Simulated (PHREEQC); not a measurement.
Part of a PHREEQC output (ion-association model, wateq4f.dat) (species under 1e-09 mol/kgw left out):

```
Initial solution 1.

-----------------------------Solution composition------------------------------

	Elements           Molality       Moles

	C(4)              1.300e-04   1.300e-04
	K                 2.200e-02   2.200e-02
	Na                2.600e-04   2.600e-04
	P                 2.200e-02   2.200e-02

----------------------------Description of solution----------------------------

                                       pH  =   5.135      Charge balance
                                       pe  =   4.000
                        Activity of water  =   0.999
                 Ionic strength (mol/kgw)  =   2.253e-02
                       Mass of water (kg)  =   1.000e+00
                 Total alkalinity (eq/kg)  =   2.600e-04
                       Total CO2 (mol/kg)  =   1.300e-04
                       Temperature (°C)  =  20.00
                  Electrical balance (eq)  =  -1.421e-12
 Percent error, 100*(Cat-|An|)/(Cat+|An|)  =  -0.00
                               Iterations  =   9
                                  Total H  = 1.110562e+02
                                  Total O  = 5.559448e+01

----------------------------Distribution of species----------------------------

                                               Log       Log       Log    mole V
   Species          Molality    Activity  Molality  Activity     Gamma  cm³/mol

   H+              8.275e-06   7.331e-06    -5.082    -5.135    -0.053      0.00
   OH-             1.074e-09   9.254e-10    -8.969    -9.034    -0.065     (0)
   H2O             5.551e+01   9.992e-01     1.744    -0.000     0.000     18.05
C(4)          1.300e-04
   CO2             1.220e-04   1.227e-04    -3.914    -3.911     0.002     (0)
   HCO3-           7.968e-06   6.940e-06    -5.099    -5.159    -0.060     (0)
K             2.200e-02
   K+              2.199e-02   1.896e-02    -1.658    -1.722    -0.064     (0)
   KHPO4-          6.604e-06   5.752e-06    -5.180    -5.240    -0.060     (0)
Na            2.600e-04
   Na+             2.599e-04   2.255e-04    -3.585    -3.647    -0.062     (0)
   NaHPO4-         7.854e-08   6.840e-08    -7.105    -7.165    -0.060     (0)
P             2.200e-02
   H2PO4-          2.170e-02   1.890e-02    -1.664    -1.723    -0.060     (0)
   HPO4-2          2.727e-04   1.556e-04    -3.564    -3.808    -0.244     (0)
   H3PO4           1.910e-05   1.920e-05    -4.719    -4.717     0.002     (0)
   KHPO4-          6.604e-06   5.752e-06    -5.180    -5.240    -0.060     (0)
   NaHPO4-         7.854e-08   6.840e-08    -7.105    -7.165    -0.060     (0)

------------------------------Saturation indices-------------------------------

  Phase               SI** log IAP   log K(293 K,   1 atm)

  CO2(g)           -2.50     -3.91   -1.41  CO2
  H2(g)           -18.27    -21.40   -3.13  H2
  H2O(g)           -1.64     -0.00    1.64  H2O
  Nahcolite        -8.21     -8.81   -0.59  NaHCO3
  Natron          -16.19    -17.70   -1.51  Na2CO3:10H2O
  O2(g)           -48.37    -51.23   -2.85  O2
  Thermonatrite   -17.85    -17.69    0.16  Na2CO3:H2O
  Trona           -25.93    -26.50   -0.57  NaHCO3:Na2CO3:2H2O

**For a gas, SI = log10(fugacity). Fugacity = pressure * phi / 1 atm.
  For ideal gases, phi = 1.
```

Q: What share of the P does its main species hold, and what mean charge does dissolved P carry?

A: H2PO4- holds 99 % of the P; over all its species the charge per P is -1.01.

No solid was allowed to form. Species that the database lacks are ignored. H3PO4, which wateq4f.dat lacks, is added to it with the constant of phreeqc.dat. Rows of some solids may be left out of the saturation table. The pe isn't typed and stays at its default of 4, so the indices of metals, sulfur and redox gases mean little.
